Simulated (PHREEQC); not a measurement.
PHREEQC input (ion-association model, phreeqc.dat):

```
SOLUTION 1
  temp 20
  units mol/kgw
  pH 7 charge
  N(5) 0.118
  Cu(2) 0.059
  Cl 0.0016
  Na 0.0016
END
```

Output (species under 1e-08 mol/kgw left out):

```
Initial solution 1.

-----------------------------Solution composition------------------------------

	Elements           Molality       Moles

	Cl                1.600e-03   1.600e-03
	Cu(2)             5.900e-02   5.900e-02
	N(5)              1.180e-01   1.180e-01
	Na                1.600e-03   1.600e-03

----------------------------Description of solution----------------------------

                                       pH  =   4.402      Charge balance
                                       pe  =   4.000
    Specific Conductance (µS/cm,  20°C)  = 9790
                        Density (g/cm³)  =   1.00736
                               Volume (L)  =   1.00377
                        Activity of water  =   0.997
                 Ionic strength (mol/kgw)  =   1.784e-01
                       Mass of water (kg)  =   1.000e+00
                 Total alkalinity (eq/kg)  =   1.237e-11
                       Temperature (°C)  =  20.00
                  Electrical balance (eq)  =   2.972e-11
 Percent error, 100*(Cat-|An|)/(Cat+|An|)  =   0.00
                               Iterations  =   8
                                  Total H  = 1.110125e+02
                                  Total O  = 5.586027e+01

----------------------------Distribution of species----------------------------

                                               Log       Log       Log    mole V
   Species          Molality    Activity  Molality  Activity     Gamma  cm³/mol

   H+              4.936e-05   3.965e-05    -4.307    -4.402    -0.095      0.00
   H2O             5.551e+01   9.969e-01     1.744    -0.001     0.000     18.05
Cl            1.600e-03
   Cl-             1.535e-03   1.114e-03    -2.814    -2.953    -0.139     18.26
   CuCl+           6.451e-05   4.700e-05    -4.190    -4.328    -0.138      2.46
   CuCl2           2.555e-08   2.663e-08    -7.593    -7.575     0.018     24.79
Cu(2)         5.900e-02
   Cu+2            5.889e-02   2.010e-02    -1.230    -1.697    -0.467    -25.79
   CuCl+           6.451e-05   4.700e-05    -4.190    -4.328    -0.138      2.46
   Cu2(OH)2+2      2.096e-05   6.744e-06    -4.679    -5.171    -0.492     (0)
   CuOH+           6.935e-06   5.053e-06    -5.159    -5.296    -0.138     (0)
   Cu(OH)2         2.547e-07   2.654e-07    -6.594    -6.576     0.018     (0)
   CuCl2           2.555e-08   2.663e-08    -7.593    -7.575     0.018     24.79
N(5)          1.180e-01
   NO3-            1.180e-01   8.335e-02    -0.928    -1.079    -0.151     29.35
Na            1.600e-03
   Na+             1.600e-03   1.208e-03    -2.796    -2.918    -0.122     -1.23

------------------------------Saturation indices-------------------------------

  Phase               SI** log IAP   log K(293 K,   1 atm)

  H2(g)           -16.84    -19.93   -3.09  H2
  H2O(g)           -1.63     -0.00    1.63  H2O
  Halite           -7.44     -5.87    1.57  NaCl
  O2(g)           -51.31    -54.16   -2.85  O2

**For a gas, SI = log10(fugacity). Fugacity = pressure * phi / 1 atm.
  For ideal gases, phi = 1.
```

Precipitation was switched off in this run. Rows of some solids may be left out of the saturation table. The pe isn't typed and stays at its default of 4, so the indices of metals, sulfur and redox gases mean little.
